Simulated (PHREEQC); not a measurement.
# Acid mine or pickling water: speciation

Model water analysis in mg/kgw, 25 °C, pH 3.36, pe 8.3:

```json
[
 {"constituent": "Na", "mg/kgw": "52.7"},
 {"constituent": "K", "mg/kgw": "34.9"},
 {"constituent": "Ca", "mg/kgw": "213"},
 {"constituent": "Mg", "mg/kgw": "9.09"},
 {"constituent": "Cl", "mg/kgw": "120"},
 {"constituent": "S(6) as SO4", "mg/kgw": "585"},
 {"constituent": "Ba", "mg/kgw": "2.75"},
 {"constituent": "Si as SiO2", "mg/kgw": "0.455"},
 {"constituent": "Pb", "mg/kgw": "7.13"}
]
```

Valence states are taken as typed.

Equilibrium calculation in PHREEQC: ion-association model, phreeqc.dat.

No solid was allowed to form.

Question: What ionic strength, specific conductance, charge-balance error does the model give?

Answer: ionic strength 0.0219 mol/kgw; specific conductance 1610 µS/cm; charge-balance error -1.1 %.

Question: In which forms is Ca present?

Answer: Ca+2 79 %, CaSO4 21 % of the Ca.

Saturation is exceeded, for instance for Barite, Anglesite; the values hold only as long as no solid forms.
